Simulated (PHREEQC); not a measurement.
Part of a PHREEQC output (ion-association model, phreeqc.dat) (species under 1e-09 mol/kgw left out):

```
Initial solution 1.

-----------------------------Solution composition------------------------------

	Elements           Molality       Moles

	B                 3.300e-02   3.300e-02
	Cl                6.100e-05   6.100e-05
	Cu(2)             1.400e-02   1.400e-02
	N(5)              2.800e-02   2.800e-02

----------------------------Description of solution----------------------------

                                       pH  =   4.170      Charge balance
                                       pe  =   4.000
    Specific Conductance (µS/cm,  48°C)  = 4642
                        Density (g/cm³)  =   0.99173
                               Volume (L)  =   1.01305
                        Activity of water  =   0.999
                 Ionic strength (mol/kgw)  =   4.205e-02
                       Mass of water (kg)  =   1.000e+00
                 Total alkalinity (eq/kg)  =  -6.100e-05
                       Temperature (°C)  =  48.00
                  Electrical balance (eq)  =   6.381e-14
 Percent error, 100*(Cat-|An|)/(Cat+|An|)  =   0.00
                               Iterations  =  11
                                  Total H  = 1.111115e+02
                                  Total O  = 5.568923e+01

----------------------------Distribution of species----------------------------

                                               Log       Log       Log    mole V
   Species          Molality    Activity  Molality  Activity     Gamma  cm³/mol

   H+              7.897e-05   6.758e-05    -4.103    -4.170    -0.068      0.00
   H2O             5.551e+01   9.987e-01     1.744    -0.001     0.000     18.22
B             3.300e-02
   H3BO3           3.300e-02   3.332e-02    -1.481    -1.477     0.004     40.58
   H2BO3-          5.082e-07   4.189e-07    -6.294    -6.378    -0.084     (0)
Cl            6.100e-05
   Cl-             5.797e-05   4.747e-05    -4.237    -4.324    -0.087     18.45
   CuCl+           3.032e-06   2.489e-06    -5.518    -5.604    -0.086     -3.61
Cu(2)         1.400e-02
   Cu+2            1.398e-02   6.847e-03    -1.855    -2.164    -0.310    -26.50
   Cu2(OH)2+2      8.084e-06   3.733e-06    -5.092    -5.428    -0.336     (0)
   CuCl+           3.032e-06   2.489e-06    -5.518    -5.604    -0.086     -3.61
   CuOH+           1.233e-06   1.012e-06    -5.909    -5.995    -0.086     (0)
   Cu(OH)2         3.095e-08   3.125e-08    -7.509    -7.505     0.004     (0)
N(5)          2.800e-02
   NO3-            2.800e-02   2.273e-02    -1.553    -1.643    -0.091     31.27

------------------------------Saturation indices-------------------------------

  Phase               SI** log IAP   log K(321 K,   1 atm)

  H2(g)           -16.45    -19.58   -3.14  H2
  H2O(g)           -0.96     -0.00    0.96  H2O
  O2(g)           -43.30    -46.32   -3.02  O2

**For a gas, SI = log10(fugacity). Fugacity = pressure * phi / 1 atm.
  For ideal gases, phi = 1.
```

Question: What share of the Cl does its main species hold, and what mean charge does dissolved Cl carry?

Answer: Cl- holds 95 % of the Cl; over all its species the charge per Cl is -0.90.

This is a speciation only: nothing precipitates in the calculation. Away from 25 °C the constants follow the database's enthalpies or fits; those with neither stay at their 25 °C values. Rows of some solids may be left out of the saturation table. The pe isn't typed and stays at its default of 4, so the indices of metals, sulfur and redox gases mean little. Solids whose constants lack an enthalpy keep their 25 °C log K in the table.
